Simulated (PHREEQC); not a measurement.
Part of a PHREEQC output (ion-association model, phreeqc.dat) (species under 1e-09 mol/kgw left out):

```
Initial solution 1.

-----------------------------Solution composition------------------------------

	Elements           Molality       Moles

	B                 1.600e-03   1.600e-03
	Cl                4.000e-04   4.000e-04
	F                 2.063e-02   2.063e-02
	N(-3)             7.600e-05   7.600e-05
	Si                3.800e-05   3.800e-05

----------------------------Description of solution----------------------------

                                       pH  =   2.590      Charge balance
                                       pe  =   4.000
    Specific Conductance (µS/cm,  90°C)  = 2849
                        Density (g/cm³)  =   0.96554
                               Volume (L)  =   1.03617
                        Activity of water  =   1.000
                 Ionic strength (mol/kgw)  =   2.826e-03
                       Mass of water (kg)  =   1.000e+00
                 Total alkalinity (eq/kg)  =  -2.095e-02
                       Temperature (°C)  =  90.00
                  Electrical balance (eq)  =   2.033e-18
 Percent error, 100*(Cat-|An|)/(Cat+|An|)  =   0.00
                               Iterations  =  17
                                  Total H  = 1.110320e+02
                                  Total O  = 5.550782e+01

----------------------------Distribution of species----------------------------

                                               Log       Log       Log    mole V
   Species          Molality    Activity  Molality  Activity     Gamma  cm³/mol

   H+              2.732e-03   2.569e-03    -2.563    -2.590    -0.027      0.00
   H2O             5.551e+01   9.996e-01     1.744    -0.000     0.000     18.66
B             1.600e-03
   BF4-            9.978e-04   9.333e-04    -3.001    -3.030    -0.029     (0)
   H3BO3           4.168e-04   4.170e-04    -3.380    -3.380     0.000     42.04
   BF3OH-          9.750e-05   9.119e-05    -4.011    -4.040    -0.029     (0)
   BF2(OH)2-       8.761e-05   8.194e-05    -4.057    -4.086    -0.029     (0)
   BF(OH)3-        3.255e-07   3.044e-07    -6.487    -6.517    -0.029     (0)
Cl            4.000e-04
   Cl-             4.000e-04   3.740e-04    -3.398    -3.427    -0.029     16.86
F             2.063e-02
   HF              1.481e-02   1.482e-02    -1.830    -1.829     0.000     14.03
   F-              1.122e-03   1.049e-03    -2.950    -2.979    -0.029     -3.26
   BF4-            9.978e-04   9.333e-04    -3.001    -3.030    -0.029     (0)
   BF3OH-          9.750e-05   9.119e-05    -4.011    -4.040    -0.029     (0)
   BF2(OH)2-       8.761e-05   8.194e-05    -4.057    -4.086    -0.029     (0)
   HF2-            6.869e-05   6.424e-05    -4.163    -4.192    -0.029     21.98
   SiF6-2          1.735e-05   1.334e-05    -4.761    -4.875    -0.114     41.28
   BF(OH)3-        3.255e-07   3.044e-07    -6.487    -6.517    -0.029     (0)
N(-3)         7.600e-05
   NH4+            7.600e-05   7.097e-05    -4.119    -4.149    -0.030     17.63
Si            3.800e-05
   H4SiO4          2.065e-05   2.067e-05    -4.685    -4.685     0.000     49.08
   SiF6-2          1.735e-05   1.334e-05    -4.761    -4.875    -0.114     41.28

------------------------------Saturation indices-------------------------------

  Phase               SI** log IAP   log K(363 K,   1 atm)

  Chalcedony       -1.75     -4.68   -2.93  SiO2
  H2(g)           -13.44    -16.56   -3.12  H2
  H2O(g)           -0.16     -0.00    0.16  H2O
  NH3(g)           -9.91     -9.18    0.73  NH3
  O2(g)           -38.92    -42.04   -3.11  O2
  Quartz           -1.49     -4.68   -3.19  SiO2
  SiO2(a)          -2.41     -4.68   -2.27  SiO2

**For a gas, SI = log10(fugacity). Fugacity = pressure * phi / 1 atm.
  For ideal gases, phi = 1.
```

### Question
What share of the B does its main species hold, and what mean charge does dissolved B carry?

### Answer
BF4- holds 62 % of the B; over all its species the charge per B is -0.74.

No solid was allowed to form. Constants without temperature data keep their 25 °C values here. SiF6-2 is the database's only silicon fluoride. Real BF4- forms and hydrolyses slowly; the run takes it at equilibrium. Rows of some solids may be left out of the saturation table. The pe isn't typed and stays at its default of 4, so the indices of metals, sulfur and redox gases mean little. The printed conductance leaves out ions that have no diffusion coefficient in the database. Solids whose constants lack an enthalpy keep their 25 °C log K in the table.
